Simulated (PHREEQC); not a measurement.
Make-up at 25 °C: 38 mmol/kgw H3AsO4, 0.162 mmol/kgw NaHCO3 and 0.43 mmol/kgw FeCl3. Closed to the air; pH follows from the charge balance.

The numbers come from PHREEQC with the ion-association model, wateq4f.dat.

Problem. The ionic strength comes out as 0.0150 mol/kgw. What activity coefficients do H+, FeOH+2, Fe+3, Cl-, Na+ get?

Solution. H+ 0.90, FeOH+2 0.62, Fe+3 0.39, Cl- 0.88, Na+ 0.89.

No solid was allowed to form. Examples of supersaturated solids here: Hematite (slow to form), Goethite (slow to form). Others may be too. The database's scorodite may be far more soluble than the real mineral, and it has no iron arsenate complexes; the constant wasn't checked at its source.
